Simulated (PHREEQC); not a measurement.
0.05 mol of Quartz (SiO2) is brought to equilibrium with 1 kg of water holding 3 mmol/kgw NaCl, at 20 °C, the pH being set by adding NaOH or HCl. Oxygen alone is held at its pressure in air (log pO2 = -0.68). No CO2 enters from the air. Only these solids could form: Quartz.

All values are PHREEQC results (ion-association model, phreeqc.dat), not measurements.

Problem. Predict H3SiO4- (mol/kgw) at pH = 7.75, 8.5.

Solution. 
```
pH    H3SiO4- (mol/kgw)
----  -----------------
7.75            6.47e-7
8.5             3.64e-6
```
